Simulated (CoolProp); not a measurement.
The fluid at 293.15 K and 0.702 MPa expands adiabatically to 0.0983 MPa with isentropic efficiency 0.85. The same conditions are run with several fluids, on thermodynamics alone (safety and materials aside).

Model: reference Helmholtz-energy equation of state of each fluid (propane: Lemmon 2009; CHF3 (R23): Penoncello 2003; sulfur hexafluoride: Guder 2009; hydrogen sulfide: Lemmon 2006; CF4 (R14): Platzer 1990), in CoolProp. The equations of Platzer and Polt are older, rougher fits.

| fluid | work (kJ/kg) | final temperature (K) | final phase | final density (kg/m³) |
|---|---|---|---|---|
| propane | ___ | ___ | gas | ___ |
| CHF3 (R23) | 46.8 | ___ | gas | 3.93 |
| sulfur hexafluoride | 24.1 | ___ | gas | 7.12 |
| hydrogen sulfide | 92.3 | 212.3 | ___ | 2.02 |
| CF4 (R14) | 39.3 | 227.8 | gas | 4.61 |

### Question
Complete the blanks.

### Answer

- propane, work (kJ/kg): 74.6
- propane, final temperature (K): 231.6
- propane, final density (kg/m³): 2.34
- CHF3 (R23), final temperature (K): 215.8
- sulfur hexafluoride, final temperature (K): 247.7
- hydrogen sulfide, final phase: two-phase, vapour fraction 0.960
